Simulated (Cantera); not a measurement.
A closed system holds: 1 mol Fe, 8.8 mol CO, 18 mol NH₃, equilibrated at 0.240 Torr.

Method: chemical equilibrium by Gibbs-energy minimisation in Cantera with the NASA 1993 tables (ideal gas, pure condensed phases). Candidate condensed phases: C, C₆H₆, C₇H₈, C₈H₁₈, Fe, Fe(CO)₅, FeO, Fe(OH)₂, Fe(OH)₃, Fe₂O₃, Fe₃O₄, H₂O; 140 gas species. The numbers say what is thermodynamically allowed, not how fast it happens. All values below are at 1400 K.

Base state: H₂ 0.602, N₂ 0.201, CO 0.196, H 0.000211, Fe 4.79e-5 (mole fractions); condensed: Fe(γ).

Task: What changes in the equilibrium state with this change: Fe replaced by Al?

Result: 
```
species          before     after
-------------  --------  --------
H₂                0.602     0.609
CO                0.196     0.199
N₂                0.201     0.192
Fe              4.79e-5         0
HCN             5.25e-6   7.07e-5
H              0.000211  0.000212
Fe(γ), mol        0.998         0
AlN(s), mol           0     0.998
Al₂O₃(s), mol         0   0.00106
```
Mutual solubility and eutectic melting of coexisting phases are not modelled. Further candidate phases: Al, AlN, Al₂O₃.
